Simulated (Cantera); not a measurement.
What does this Cantera script print?

```python
import numpy as np
import cantera as ct

gas_names = """
    C CCL CCL2 CCL3 CCL4 CH CHCL CHCL3 CH2 CH2CL2 CH3 CH3CL CH4 C2 C2CL2 C2CL4 C2CL6 C2H C2HCL
    C2H2,acetylene C2H2,vinylidene C2H3,vinyl C2H4 C2H5 C2H6 C3 C3H3,propargyl C3H4,allene C3H4,propyne
    C3H4,cyclo- C3H5,allyl C3H6,propylene C3H6,cyclo- C3H7,n-propyl C3H7,i-propyl C3H8 C4 C4H2
    C4H4,1,3-cyclo- C4H6,butadiene C4H6,2-butyne C4H6,cyclo- C4H8,1-butene C4H8,cis2-buten
    C4H8,tr2-butene C4H8,isobutene C4H8,cyclo- C4H9,n-butyl C4H9,i-butyl C4H9,s-butyl C4H9,t-butyl
    C4H10,isobutane C4H10,n-butane C5 C5H6,1,3cyclo- C5H8,cyclo- C5H10,1-pentene C5H10,cyclo-
    C5H11,pentyl C5H11,t-pentyl C5H12,n-pentane C5H12,i-pentane CH3C(CH3)2CH3 C6H2 C6H5,phenyl C6H6
    C6H10,cyclo- C6H12,1-hexene C6H12,cyclo- C6H13,n-hexyl C7H7,benzyl C7H8 C7H14,1-heptene
    C7H15,n-heptyl C7H16,n-heptane C8H8,styrene C8H10,ethylbenz C8H16,1-octene C8H17,n-octyl
    C8H18,isooctane C8H18,n-octane C9H19,n-nonyl C10H8,naphthale C10H21,n-decyl C12H9,o-bipheny
    C12H10,bipheny CL CL2 H HCL H2 Si SiC SiC2 SiC4H12 SiCL SiCL2 SiCL3 SiCL4 SiH SiHCL3 SiH2 SiH2CL2
    SiH3 SiH3CL SiH4 Si2 Si2C Si3
""".split()
cond_names = """
    C(gr) C6H6(L) C7H8(L) C8H18(L),n-octa Si(cr) Si(L) SiC(b)
""".split()


def load(file, names, dense=False):
    # The tables refer to 1 bar. Condensed volumes are neglected.
    table = {s.name: s for s in ct.Species.list_from_file(file)}
    out = []
    for n in names:
        d = dict(table[n].input_data)
        d["thermo"] = dict(d["thermo"], **{"reference-pressure": 1e5})
        if dense:
            d["equation-of-state"] = {"model": "constant-volume", "density": "1e6 g/cm^3"}
        out.append(ct.Species.from_dict(d))
    return out


gas = ct.Solution(thermo="ideal-gas", species=load("nasa_gas.yaml", gas_names))
cond = {s.name: ct.Solution(thermo="fixed-stoichiometry", species=[s], name=s.name)
        for s in load("nasa_condensed.yaml", cond_names, dense=True)}
atoms = {
    'SiCl4': {'Si': 1, 'CL': 4},
    'C2H2': {'C': 2, 'H': 2},
    'H2': {'H': 2},
}
top_T = {'C(gr)': 4500, 'SiC(b)': 3050}  # K; cautious upper limits of use, not melting points


def equilibrate(T, P, feed):
    n = {}
    for name, mol in feed.items():
        for a, k in atoms[name].items():
            n[a] = n.get(a, 0.0) + k * mol
    gas.TPX = T, P, n
    mass = sum(n.values()) * gas.mean_molecular_weight
    gas.equilibrate("TP")
    valid = [c for c in cond.values() if c.min_temp <= T <= top_T.get(c.name, c.max_temp)]
    mix = ct.Mixture([(gas, mass / gas.mean_molecular_weight)] + [(c, 0.0) for c in valid])
    mix.T, mix.P = T, P
    mix.equilibrate("TP", solver="vcs", rtol=1e-11, max_steps=5000)
    return mix


results = []
T = 1100  # K
P = 47000  # Pa
for m in [0.083, 0.12, 0.16, 0.23, 0.33, 0.47, 0.66, 0.93, 1.3]:
    feed = {'SiCl4': 1, 'C2H2': m, 'H2': 320}  # mol
    mix = equilibrate(T, P, feed)
    results.append((T, P, feed, dict(zip(mix.species_names, mix.species_moles))))

top = {s: max(r[3][s] / sum(r[3][g] for g in gas_names) for r in results) for s in gas_names}
cols = sorted((s for s in top if top[s] > 1e-06), key=lambda s: -top[s])[:9]
seen = [c for c in cond_names if any(r[3].get(c, 0) > 1e-12 for r in results)]
print("log10 of partial pressures in bar; condensed amounts in mol")
print(f"{'n(C2H2)':>10s}" + "".join(f"{s[:9]:>10s}" for s in cols + seen))
for T, P, feed, n in results:
    ng = sum(n[g] for g in gas_names)
    print(f"{feed['C2H2']:10.4g}" + "".join(f"{np.log10(max(n[s] / ng * P / 1e5, 1e-99)):10.3f}" for s in cols)
          + "".join(f"{n.get(c, 0):10.4g}" for c in seen))
```

Result:

```
log10 of partial pressures in bar; condensed amounts in mol
   n(C2H2)        H2       HCL       CH4    SiHCL3     SiCL4   SiH2CL2     SiCL2     SiCL3    SiH3CL    Si(cr)    SiC(b)
     0.083    -0.332    -2.432    -5.171    -3.461    -3.730    -4.114    -4.223    -4.548    -5.344    0.3585    0.1614
      0.12    -0.332    -2.432    -5.171    -3.462    -3.730    -4.114    -4.223    -4.548    -5.344    0.2846    0.2354
      0.16    -0.332    -2.432    -5.171    -3.462    -3.730    -4.114    -4.223    -4.548    -5.344    0.2046    0.3154
      0.23    -0.332    -2.432    -5.171    -3.462    -3.730    -4.114    -4.223    -4.548    -5.344   0.06468    0.4554
      0.33    -0.332    -2.372    -4.849    -3.605    -3.814    -4.318    -4.426    -4.691    -5.607         0    0.6503
      0.47    -0.333    -2.277    -4.075    -4.095    -4.208    -4.903    -5.011    -5.181    -6.288         0    0.8824
      0.66    -0.334    -2.243    -3.298    -4.771    -4.849    -5.614    -5.720    -5.856    -7.033         0    0.9747
      0.93    -0.334    -2.237    -2.896    -5.156    -5.228    -6.006    -6.112    -6.242    -7.432         0    0.9895
       1.3    -0.336    -2.235    -2.630    -5.417    -5.486    -6.270    -6.375    -6.502    -7.699         0    0.9943
```

Method: chemical equilibrium by Gibbs-energy minimisation in Cantera with the NASA 1993 tables (ideal gas, pure condensed phases). Mutual solubility and eutectic melting of coexisting phases are not modelled. The tables' values for SiCl3 are old estimates; treat these amounts as uncertain.
